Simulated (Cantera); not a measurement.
An adiabatic, constant-volume homogeneous reactor starts with C2H4 : O2 : N2 = 1 : 2.73 : 24.8 (molar parts), equivalence ratio 1.1, at 1275 K and 10.0 bar.

Detailed kinetics in Cantera: GRI-Mech 3.0 (53 species, 325 reactions). GRI-Mech 3.0 was tuned for natural gas; its chemistry of ethylene as a main component is partial and can be far from experiment.

x: mole fraction; the columns are a selection and need not sum to one.

```tsv
t (s)	T (K)	P (bar)	x C2H4	x O2	x H2	x NO	x C2H	x N2O
2.00e-6	1275	10.0	0.0351	0.0957	___	<1e-12	<1e-12	<1e-12
6.65e-6	1275	10.0	0.0351	0.0957	___	<1e-12	<1e-12	<1e-12
2.21e-5	1275	10.00	0.0351	0.0957	___	<1e-12	<1e-12	<1e-12
7.37e-5	1275	10.00	0.0351	0.0957	___	<1e-12	<1e-12	<1e-12
0.000245	2567	20.4	<1e-12	0.00256	___	0.000179	<1e-12	7.09e-7
0.000816	2595	20.6	<1e-12	0.00119	0.00381	0.00102	<1e-12	5.15e-7
0.00271	2588	20.6	<1e-12	0.00106	0.00393	0.00187	<1e-12	5.16e-7
0.00903	2588	20.6	<1e-12	0.00104	0.00395	0.00197	<1e-12	5.18e-7
0.0301	2588	20.6	<1e-12	0.00104	0.00395	0.00197	<1e-12	5.18e-7
0.100	2588	20.6	<1e-12	0.00104	0.00395	0.00197	<1e-12	5.18e-7
```

**Question.** Complete the blanks.

**Answer.** 
- 2.00e-6, x H2: 1.19e-8
- 6.65e-6, x H2: 3.97e-8
- 2.21e-5, x H2: 1.32e-7
- 7.37e-5, x H2: 4.45e-7
- 0.000245, x H2: 0.00422
